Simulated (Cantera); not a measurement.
Charge: 1 mol C2H2, 2.5 mol NH3, held at 1280 Torr.

Cantera equilibrium calculation (NASA polynomials, part measured and part estimated; ideal gas, pure solids and liquids). Candidate condensed phases: C, C6H6, C7H8, C8H18; 92 gas species. Kinetics and transport are ignored. All values below are at 1223 K.

Base state: H2 0.775, N2 0.211, CH4 0.0136, NH3 9.17e-5, HCN 3.87e-5 (mole fractions); condensed: C(graphite).

### Question
What changes in the equilibrium state with this change: C2H2 replaced by CO?

### Answer
| species | before | after |
|---|---|---|
| H2 | 0.775 | 0.616 |
| N2 | 0.211 | 0.211 |
| CO | 0 | 0.162 |
| CH4 | 0.0136 | 0.00586 |
| H2O | 0 | 0.00499 |
| CO2 | 0 | 0.000898 |
| HCN | 3.87e-5 | 2.35e-5 |
| NH3 | 9.17e-5 | 6.48e-5 |
| C(graphite), mol | 1.92 | 0 |
Further candidate phases: H2O.
